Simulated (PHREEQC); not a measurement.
Part of a PHREEQC output (ion-association model, wateq4f.dat) (species under 1e-09 mol/kgw left out):

```
Initial solution 1.

-----------------------------Solution composition------------------------------

	Elements           Molality       Moles

	C(4)              4.213e-05   4.213e-05  Equilibrium with CO2(g)
	Cl                1.400e-02   1.400e-02
	F                 1.200e-01   1.200e-01
	N(-3)             1.400e-02   1.400e-02
	Na                1.200e-01   1.200e-01

----------------------------Description of solution----------------------------

                                       pH  =   6.555      Charge balance
                                       pe  =   4.000
                        Activity of water  =   0.996
                 Ionic strength (mol/kgw)  =   1.297e-01
                       Mass of water (kg)  =   1.000e+00
                 Total alkalinity (eq/kg)  =   5.902e-16
                       Total CO2 (mol/kg)  =   4.213e-05
                       Temperature (°C)  =  25.00
                  Electrical balance (eq)  =  -4.836e-15
 Percent error, 100*(Cat-|An|)/(Cat+|An|)  =  -0.00
                               Iterations  =  14
                                  Total H  = 1.110685e+02
                                  Total O  = 5.550633e+01

----------------------------Distribution of species----------------------------

                                               Log       Log       Log    mole V
   Species          Molality    Activity  Molality  Activity     Gamma  cm³/mol

   H+              3.416e-07   2.783e-07    -6.466    -6.555    -0.089      0.00
   OH-             4.829e-08   3.581e-08    -7.316    -7.446    -0.130     (0)
   H2O             5.551e+01   9.955e-01     1.744    -0.002     0.000     18.07
C(4)          4.213e-05
   HCO3-           2.791e-05   2.156e-05    -4.554    -4.666    -0.112     (0)
   CO2             1.315e-05   1.355e-05    -4.881    -4.868     0.013     (0)
   NaHCO3          1.045e-06   1.077e-06    -5.981    -5.968     0.013     (0)
   CO3-2           1.020e-08   3.633e-09    -7.991    -8.440    -0.448     (0)
   NaCO3-          7.778e-09   6.009e-09    -8.109    -8.221    -0.112     (0)
Cl            1.400e-02
   Cl-             1.400e-02   1.043e-02    -1.854    -1.982    -0.128     (0)
F             1.200e-01
   F-              1.157e-01   8.577e-02    -0.937    -1.067    -0.130     (0)
   NaF             4.255e-03   4.384e-03    -2.371    -2.358     0.013     (0)
   HF              3.475e-05   3.580e-05    -4.459    -4.446     0.013     (0)
   HF2-            1.589e-05   1.178e-05    -4.799    -4.929    -0.130     (0)
   H2F2            3.242e-09   3.341e-09    -8.489    -8.476     0.013     (0)
N(-3)         1.400e-02
   NH4+            1.398e-02   1.072e-02    -1.855    -1.970    -0.115     (0)
   NH3             2.195e-05   2.195e-05    -4.659    -4.659     0.000     (0)
Na            1.200e-01
   Na+             1.157e-01   8.883e-02    -0.937    -1.051    -0.115     (0)
   NaF             4.255e-03   4.384e-03    -2.371    -2.358     0.013     (0)
   NaHCO3          1.045e-06   1.077e-06    -5.981    -5.968     0.013     (0)
   NaCO3-          7.778e-09   6.009e-09    -8.109    -8.221    -0.112     (0)

------------------------------Saturation indices-------------------------------

  Phase               SI** log IAP   log K(298 K,   1 atm)

  CO2(g)           -3.40     -4.87   -1.47  CO2
  H2(g)           -21.11    -24.26   -3.15  H2
  H2O(g)           -1.51     -0.00    1.51  H2O
  Halite           -4.62     -3.03    1.58  NaCl
  Nahcolite        -5.17     -5.72   -0.55  NaHCO3
  Natron           -9.25    -10.56   -1.31  Na2CO3:10H2O
  NH3(g)           -6.43     -4.66    1.77  NH3
  O2(g)           -40.97    -43.86   -2.89  O2
  Thermonatrite   -10.67    -10.54    0.12  Na2CO3:H2O
  Trona           -15.47    -16.26   -0.80  NaHCO3:Na2CO3:2H2O

**For a gas, SI = log10(fugacity). Fugacity = pressure * phi / 1 atm.
  For ideal gases, phi = 1.
```

Q: What share of the C does its main species hold, and what mean charge does dissolved C carry?

A: HCO3- holds 66 % of the C; over all its species the charge per C is -0.66.

This is a speciation only: nothing precipitates in the calculation. Species that the database lacks are ignored. Rows of some solids may be left out of the saturation table. The pe isn't typed and stays at its default of 4, so the indices of metals, sulfur and redox gases mean little.
